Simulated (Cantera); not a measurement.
Feed: 1 mol Si(CH₃)₄, 0.02 mol CH₄, 400 mol H₂.

Cantera equilibrium calculation (NASA polynomials, part measured and part estimated; ideal gas, pure solids and liquids). Candidate condensed phases: C, C₆H₆, C₇H₈, C₈H₁₈, Si, SiC; 87 gas species. The numbers say what is thermodynamically allowed, not how fast it happens.

Question: What condenses at these points (T in K, P in Pa): (1223, 25000); (1123, 50000); (1923, 13000); (1223, 790); (2223, 400); (1123, 6300)?

Answer: 
```
T (K)  P in Pa  condensed phases  Si condensed (%)
-----  -------  ----------------  ----------------
1223     25000           C + SiC             100.0
1123     50000               SiC             100.0
1923     13000           C + SiC              99.6
1223       790           C + SiC             100.0
2223       400                 C               0.0
1123      6300           C + SiC             100.0
```
